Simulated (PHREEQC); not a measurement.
PHREEQC input (ion-association model, phreeqc.dat):

```
SOLUTION 1
  temp 25
  units mmol/kgw
  pH 7 charge
  B 5.4
  S(6) 9.6
  Na 19.2
  Cl 44
  K 44
END
```

Output (species under 1e-12 mol/kgw left out):

```
Initial solution 1.

-----------------------------Solution composition------------------------------

	Elements           Molality       Moles

	B                 5.400e-03   5.400e-03
	Cl                4.400e-02   4.400e-02
	K                 4.400e-02   4.400e-02
	Na                1.920e-02   1.920e-02
	S(6)              9.600e-03   9.600e-03

----------------------------Description of solution----------------------------

                                       pH  =   5.805      Charge balance
                                       pe  =   4.000
    Specific Conductance (µS/cm,  25°C)  = 7365
                        Density (g/cm³)  =   1.00045
                               Volume (L)  =   1.00452
                        Activity of water  =   0.998
                 Ionic strength (mol/kgw)  =   7.012e-02
                       Mass of water (kg)  =   1.000e+00
                 Total alkalinity (eq/kg)  =   3.966e-15
                       Temperature (°C)  =  25.00
                  Electrical balance (eq)  =  -5.970e-13
 Percent error, 100*(Cat-|An|)/(Cat+|An|)  =  -0.00
                               Iterations  =   5
                                  Total H  = 1.110286e+02
                                  Total O  = 5.556082e+01

----------------------------Distribution of species----------------------------

                                               Log       Log       Log    mole V
   Species          Molality    Activity  Molality  Activity     Gamma  cm³/mol

   H+              1.866e-06   1.567e-06    -5.729    -5.805    -0.076      0.00
   OH-             8.181e-09   6.446e-09    -8.087    -8.191    -0.104     -3.81
   H2O             5.551e+01   9.979e-01     1.744    -0.001     0.000     18.07
B             5.400e-03
   H3BO3           5.397e-03   5.485e-03    -2.268    -2.261     0.007     39.23
   H2BO3-          2.513e-06   2.014e-06    -5.600    -5.696    -0.096     (0)
Cl            4.400e-02
   Cl-             4.400e-02   3.483e-02    -1.357    -1.458    -0.101     18.29
K             4.400e-02
   K+              4.298e-02   3.395e-02    -1.367    -1.469    -0.102      9.20
   KSO4-           1.016e-03   8.225e-04    -2.993    -3.085    -0.092     34.32
Na            1.920e-02
   Na+             1.888e-02   1.520e-02    -1.724    -1.818    -0.094     -1.16
   NaSO4-          3.247e-04   2.628e-04    -3.489    -3.580    -0.092     15.83
S(6)          9.600e-03
   SO4-2           8.258e-03   3.448e-03    -2.083    -2.462    -0.379     15.39
   KSO4-           1.016e-03   8.225e-04    -2.993    -3.085    -0.092     34.32
   NaSO4-          3.247e-04   2.628e-04    -3.489    -3.580    -0.092     15.83
   HSO4-           6.554e-07   5.254e-07    -6.183    -6.280    -0.096     40.49

------------------------------Saturation indices-------------------------------

  Phase               SI** log IAP   log K(298 K,   1 atm)

  H2(g)           -19.66    -22.76   -3.10  H2
  H2O(g)           -1.50     -0.00    1.50  H2O
  Halite           -4.85     -3.28    1.57  NaCl
  O2(g)           -43.97    -46.86   -2.89  O2
  Sylvite          -3.83     -2.93    0.90  KCl

**For a gas, SI = log10(fugacity). Fugacity = pressure * phi / 1 atm.
  For ideal gases, phi = 1.
```

This is a speciation only: nothing precipitates in the calculation. Rows of some solids may be left out of the saturation table. The pe isn't typed and stays at its default of 4, so the indices of metals, sulfur and redox gases mean little.
